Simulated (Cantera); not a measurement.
# Silicon oxide and oxynitride deposition: SiH2Cl2 + O2 + N2

Input: 1 mol SiH2Cl2, a varied amount of O2, 21 mol N2, equilibrated at 0.975 Torr.

Equilibrium computed with Cantera from the NASA thermochemical tables; the gas is ideal and each condensed phase is pure. Candidate condensed phases: H2O, NH4Cl, Si, SiO2, Si2N2O, Si3N4; 47 gas species. N2 is the only nitrogen source here; it is nearly inert below about 1500 K, so the nitride shown seldom forms there in practice. Mutual solubility and eutectic melting of coexisting phases are not modelled. The tables' values for SiCl3 are old estimates. The tables hold silica as quartz up to 1696 K and as liquid above; real silica turns to tridymite and cristobalite and melts near 1996 K. Equilibrium is a limit: real reactors are often held back by kinetics, nucleation or transport.

Stable condensed phases:

```
T in °C \ n(O2) in mol
         0.054  0.11  0.23  0.47  0.96     2   4.1   8.4
   1802      A     A     A     A     B     B     B     B
   1702      A     A     A     A     B     B     B     B
   1602      A     A     A     A     B     B     B     B
   1502      C     A     A     A     B     B     B     B
   1402      D     A     A     A     B     B     B     B
   1302      E     F     F     B     B     B     B     B
   1202      E     E     F     G     B     B     B     B
   1102      E     E     F     G     B     B     B     B
   1002      E     E     F     G     G     B     B     B
    902      E     E     F     G     G     B     B     B
    802      E     E     F     G     G     B     B     B
    702      E     E     F     G     G     B     B     B
    602      E     E     F     G     G     B     B     B
```

A: gas only; B: SiO2; C: Si; D: Si3N4; E: Si2N2O + Si3N4; F: Si2N2O; G: SiO2 + Si2N2O.
